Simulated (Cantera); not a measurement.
What does this Cantera script print?

```python
import numpy as np
import cantera as ct

gas_names = """
    N2O N2
""".split()
cond_names = """
    Ti2O3(a) Ti2O3(b) Ti2O3(L) Ti4O7(s) Ti4O7(L) TiO(a) TiO(b) TiO(L) TiO2(ru) TiO2(L)
""".split()


# ... load() reads the species with a 1 bar reference pressure and builds the phases ...
species = {s.name: s for s in load("nasa_gas.yaml", gas_names) + load("nasa_condensed.yaml", cond_names)}
# Each term lists the table entries of one substance; the one whose range holds T is used.
reactions = {
    '2 Ti2O3 + N2O(g) = N2(g) + Ti4O7':
        [(-2, ['Ti2O3(a)', 'Ti2O3(b)', 'Ti2O3(L)']), (-1, ['N2O']), (1, ['N2']), (1, ['Ti4O7(s)', 'Ti4O7(L)'])],
    'TiO + 3 TiO2 = Ti4O7':
        [(-1, ['TiO(a)', 'TiO(b)', 'TiO(L)']), (-3, ['TiO2(ru)', 'TiO2(L)']), (1, ['Ti4O7(s)', 'Ti4O7(L)'])],
}


def pick(names, T):
    return next(species[n] for n in names if species[n].thermo.min_temp <= T <= species[n].thermo.max_temp)


results = []
for label, terms in reactions.items():
    print(label)
    print("     T/K   dH/kJ  dS/(J/K)   dG/kJ   log10 K")
    for T in [300, 1698, 1748, 1798, 1848, 1898, 1948]:
        used = [(nu, pick(names, T)) for nu, names in terms]
        dH = sum(nu * s.thermo.h(T) for nu, s in used) / 1e6
        dS = sum(nu * s.thermo.s(T) for nu, s in used) / 1e3
        dG = dH - T * dS / 1e3
        logK = -dG * 1e6 / (ct.gas_constant * T * np.log(10))
        results.append((label, T, dH, dS, dG, logK, [s.name for _, s in used]))
        print(f"{T:8g} {dH:8.1f} {dS:8.1f} {dG:8.1f} {logK:8.2f}")
```

Output:

```
2 Ti2O3 + N2O(g) = N2(g) + Ti4O7
     T/K   dH/kJ  dS/(J/K)   dG/kJ   log10 K
     300   -444.5     15.3   -449.1    78.20
    1698   -471.7    -17.5   -442.0    13.60
    1748   -472.6    -18.0   -441.2    13.18
    1798   -473.3    -18.4   -440.2    12.79
    1848   -474.1    -18.8   -439.3    12.42
    1898   -474.9    -19.2   -438.4    12.06
    1948   -475.6    -19.6   -437.4    11.73
TiO + 3 TiO2 = Ti4O7
     T/K   dH/kJ  dS/(J/K)   dG/kJ   log10 K
     300    -27.6     13.1    -31.5     5.49
    1698    -18.7     25.3    -61.7     1.90
    1748    -18.4     25.5    -63.0     1.88
    1798    -18.1     25.7    -64.3     1.87
    1848    -17.8     25.8    -65.6     1.85
    1898    -17.6     26.0    -66.9     1.84
    1948    -17.4     26.1    -68.2     1.83
```

Standard-state values (1 bar) from the NASA 1993 polynomials, evaluated with Cantera. TiO: taken at fixed stoichiometry. Condensed species are held in their standard states even where they would react or evaporate.
